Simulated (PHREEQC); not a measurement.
Consider water at 25 °C with 0.013 mol/kgw NaHCO3, 0.00038 mol/kgw K2HPO4 and 0.008 mol/kgw NaCl. Closed to the air; pH follows from the charge balance.

Computed with PHREEQC (ion-association model, phreeqc.dat).

This is a speciation only: nothing precipitates in the calculation.

Question: Predict the pH.

Answer: pH 8.20.

Question: In which forms is C present?

Answer: HCO3- 97 %, CO2 1.2 %, CO3-2 1.1 %, NaHCO3 0.9 % of the C.

Species that the database lacks are ignored.
